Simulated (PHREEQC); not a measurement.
Nickel, zinc or cadmium bath

Solution (25 °C): 95 mmol/kgw Ni(NO3)2, 30 mmol/kgw NaOH and 40 mmol/kgw H2SO4. Closed to the air; pH follows from the charge balance.

Model: ion-association model, wateq4f.dat, run in PHREEQC.

Question: Give the saturation index SI = log(IAP/K) of Mirabilite (Na2SO4:10H2O), Morenosite (NiSO4:7H2O), before anything precipitates. Which could form?

Answer: Mirabilite -4.75; Morenosite -1.79. All of them are undersaturated. (pH 1.54.)

A positive SI says that a solid can form, not how fast.
